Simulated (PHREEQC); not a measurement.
Dissolve 0.0019 mol HCl, 0.0026 mol AlCl3 and 0.14 mol MnSO4 per kg of water at 64 °C. Closed to the air; pH follows from the charge balance.

Equilibrium calculation in PHREEQC: ion-association model, wateq4f.dat.

Each row changes one thing in this solution. No solid was allowed to form.

```json
[
 {"case": "as made", "pH": "3.52", "ionic strength (mol/kgw)": "0.241", "MnSO4 (mol/kgw)": "0.0789", "Mn+2 (mol/kgw)": "0.0605", "SO4-2 (mol/kgw)": "0.0563", "Cl- (mol/kgw)": "0.00909"},
 {"case": "AlCl3 replaced by CuCl2 at the same molality", "pH": "3.54", "ionic strength (mol/kgw)": "0.242", "MnSO4 (mol/kgw)": "0.0796", "Mn+2 (mol/kgw)": "0.0599", "SO4-2 (mol/kgw)": "0.0576", "Cl- (mol/kgw)": "?"},
 {"case": "0.13 mol/kgw SrCl2 added", "pH": "3.39", "ionic strength (mol/kgw)": "0.566", "MnSO4 (mol/kgw)": "0.0442", "Mn+2 (mol/kgw)": "0.0786", "SO4-2 (mol/kgw)": "0.0485", "Cl- (mol/kgw)": "0.252"},
 {"case": "AlCl3 replaced by NaCl at the same molality", "pH": "3.54", "ionic strength (mol/kgw)": "?", "MnSO4 (mol/kgw)": "0.0803", "Mn+2 (mol/kgw)": "0.0595", "SO4-2 (mol/kgw)": "0.0580", "Cl- (mol/kgw)": "0.00422"},
 {"case": "AlCl3 from 0.0026 to 0.00286 mol/kgw", "pH": "3.52", "ionic strength (mol/kgw)": "0.242", "MnSO4 (mol/kgw)": "0.0787", "Mn+2 (mol/kgw)": "0.0607", "SO4-2 (mol/kgw)": "0.0562", "Cl- (mol/kgw)": "?"},
 {"case": "AlCl3 left out", "pH": "3.54", "ionic strength (mol/kgw)": "0.236", "MnSO4 (mol/kgw)": "0.0806", "Mn+2 (mol/kgw)": "0.0593", "SO4-2 (mol/kgw)": "0.0578", "Cl- (mol/kgw)": "0.00178"},
 {"case": "diluted 5-fold with water", "pH": "?", "ionic strength (mol/kgw)": "?", "MnSO4 (mol/kgw)": "0.0130", "Mn+2 (mol/kgw)": "0.0150", "SO4-2 (mol/kgw)": "0.0143", "Cl- (mol/kgw)": "0.00189"}
]
```

Problem. Complete the blanks.

Solution. 
- AlCl3 replaced by CuCl2 at the same molality, Cl- (mol/kgw): 0.00662
- AlCl3 replaced by NaCl at the same molality, ionic strength (mol/kgw): 0.239
- AlCl3 from 0.0026 to 0.00286 mol/kgw, Cl- (mol/kgw): 0.00982
- diluted 5-fold with water, pH: 3.87
- diluted 5-fold with water, ionic strength (mol/kgw): 0.0602

Some of these states are supersaturated (in Celestite, Boehmite (slow to form), Gibbsite (slow to form), for instance). Constants without temperature data keep their 25 °C values here.
